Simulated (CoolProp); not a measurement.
Vapour pressure (MPa) of CF3OCH3 (HFE-143m): the reference equation beside estimates from Tc = 377.9 K, pc = 3.645 MPa, ω = 0.289. Clausius-Clapeyron is anchored at 247.1 K with a constant enthalpy of vaporisation of 21.60 kJ/mol.

Model: reference Helmholtz-energy equation of state, Akasaka 2012, in CoolProp.

```csv
T (K),reference,Lee-Kesler,Clausius-Clapeyron,van der Waals,Redlich-Kwong,Soave-Redlich-Kwong,Peng-Robinson
247.1,0.09083,0.09032,0.09083,0.5111,0.1743,0.09048,0.09109
254,0.1225,0.1223,0.1209,0.5918,0.2239,0.1223,0.1226
260.8,0.1616,0.1618,0.1578,0.6792,0.2823,0.1617,0.1615
267.7,0.2105,0.2114,0.2040,0.7760,0.3520,0.2112,0.2103
274.6,0.2701,0.2718,0.2603,0.8815,0.4333,0.2716,0.2697
281.5,0.3419,0.3444,0.3283,0.9958,0.5272,0.3445,0.3414
288.4,0.4273,0.4308,0.4094,1.119,0.6346,0.4314,0.4268
295.2,0.5263,0.5309,0.5039,1.250,0.7545,0.5324,0.5260
```

Absolute difference from the reference over all 8 rows, mean and median: Lee-Kesler 0.5 and 0.6 %, Clausius-Clapeyron 2.8 and 3.4 %, van der Waals 269.0 and 247.5 %, Redlich-Kwong 65.4 and 63.8 %, Soave-Redlich-Kwong 0.5 and 0.5 %, Peng-Robinson 0.1 and 0.1 %.
